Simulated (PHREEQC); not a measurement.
Synthetic water in mg/L, 8.4 °C, pH 1.97, pe 10.4: Na 284; K 62; Ca 234; Mg 109; Cl 382; S(6) as SO4 5240; Ba 11; B 0.129; Pb 4.

Valence states are taken as typed.

Model: ion-association model, wateq4f.dat, run in PHREEQC.

```json
{
  "ionic_strength": "0.109 mol/kgw",
  "total_alkalinity": "-26.1 meq/kg",
  "charge_balance_error": "-44.2 %"
}
```

```
species  molality  activity   log γ
-------  --------  --------  ------
SO4-2      0.0363    0.0134  -0.431
H+         0.0130    0.0107  -0.083
HSO4-      0.0129    0.0100  -0.111
Na+        0.0117   0.00918  -0.107
Cl-        0.0108   0.00827  -0.118
Ca+2      0.00305   0.00119  -0.409
CaSO4     0.00264   0.00271   0.011
Mg+2      0.00251   0.00102  -0.390
MgSO4     0.00200   0.00205   0.011
K+        0.00150   0.00114  -0.118
NaSO4-   0.000702  0.000553  -0.104
CaHSO4+  0.000183  0.000143  -0.107
KSO4-    0.000101   7.93e-5  -0.104
```

No solid was allowed to form. The solution is supersaturated, for example in Barite, Anglesite, so a real one may precipitate; this is no full list. Species that the database lacks are ignored. Away from 25 °C the constants follow the database's enthalpies or fits; those with neither stay at their 25 °C values.
